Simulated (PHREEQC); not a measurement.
Part of a PHREEQC output (ion-association model, wateq4f.dat) (species under 1e-09 mol/kgw left out):

```
Initial solution 1.

-----------------------------Solution composition------------------------------

	Elements           Molality       Moles

	Cl                8.100e-03   8.100e-03
	Fe(3)             2.700e-03   2.700e-03
	Na                1.940e-02   1.940e-02
	Se(6)             9.700e-03   9.700e-03

----------------------------Description of solution----------------------------

                                       pH  =   2.802      Charge balance
                                       pe  =   4.000
                        Activity of water  =   0.999
                 Ionic strength (mol/kgw)  =   4.120e-02
                       Mass of water (kg)  =   1.000e+00
                 Total alkalinity (eq/kg)  =  -5.400e-03
                       Temperature (°C)  =  25.00
                  Electrical balance (eq)  =  -1.942e-11
 Percent error, 100*(Cat-|An|)/(Cat+|An|)  =  -0.00
                               Iterations  =   9
                                  Total H  = 1.110169e+02
                                  Total O  = 5.554724e+01

----------------------------Distribution of species----------------------------

                                               Log       Log       Log    mole V
   Species          Molality    Activity  Molality  Activity     Gamma  cm³/mol

   H+              1.832e-03   1.578e-03    -2.737    -2.802    -0.065      0.00
   H2O             5.551e+01   9.993e-01     1.744    -0.000     0.000     18.07
Cl            8.100e-03
   Cl-             8.032e-03   6.630e-03    -2.095    -2.178    -0.083     (0)
   FeCl+2          6.528e-05   3.193e-05    -4.185    -4.496    -0.311     (0)
   FeCl2+          1.136e-06   9.456e-07    -5.945    -6.024    -0.080     (0)
Fe(3)         2.700e-03
   FeOH+2          1.333e-03   6.519e-04    -2.875    -3.186    -0.311     (0)
   Fe+3            6.095e-04   1.595e-04    -3.215    -3.797    -0.582     (0)
   Fe2(OH)2+4      2.160e-04   1.144e-05    -3.666    -4.942    -1.276     (0)
   Fe(OH)2+        1.628e-04   1.367e-04    -3.788    -3.864    -0.076     (0)
   FeCl+2          6.528e-05   3.193e-05    -4.185    -4.496    -0.311     (0)
   Fe3(OH)4+5      3.220e-05   3.266e-07    -4.492    -6.486    -1.994     (0)
   FeCl2+          1.136e-06   9.456e-07    -5.945    -6.024    -0.080     (0)
   Fe(OH)3         1.104e-08   1.115e-08    -7.957    -7.953     0.004     (0)
Na            1.940e-02
   Na+             1.940e-02   1.619e-02    -1.712    -1.791    -0.079     (0)
Se(6)         9.700e-03
   SeO4-2          9.313e-03   4.467e-03    -2.031    -2.350    -0.319     (0)
   HSeO4-          3.873e-04   3.223e-04    -3.412    -3.492    -0.080     (0)

------------------------------Saturation indices-------------------------------

  Phase               SI** log IAP   log K(298 K,   1 atm)

  Fe(OH)2.7Cl.3     6.15      3.11   -3.04  Fe(OH)2.7Cl0.3
  Fe(OH)3(a)       -0.28      4.61    4.89  Fe(OH)3
  Goethite          5.61      4.61   -1.00  FeOOH
  H2(g)           -13.60    -16.75   -3.15  H2
  H2O(g)           -1.51     -0.00    1.51  H2O
  Halite           -5.55     -3.97    1.58  NaCl
  Hematite         13.22      9.22   -4.01  Fe2O3
  Maghemite         2.83      9.22    6.39  Fe2O3
  O2(g)           -55.98    -58.87   -2.89  O2

**For a gas, SI = log10(fugacity). Fugacity = pressure * phi / 1 atm.
  For ideal gases, phi = 1.
```

Problem. What share of the Fe does its main species hold, and what mean charge does dissolved Fe carry?

Solution. FeOH+2 holds 49 % of the Fe; over all its species the charge per Fe is 2.15.

No solid was allowed to form. Examples of supersaturated solids here: Hematite (slow to form), Goethite (slow to form). Others may be too. Species that the database lacks are ignored. Rows of some solids may be left out of the saturation table. The pe isn't typed and stays at its default of 4, so the indices of metals, sulfur and redox gases mean little.
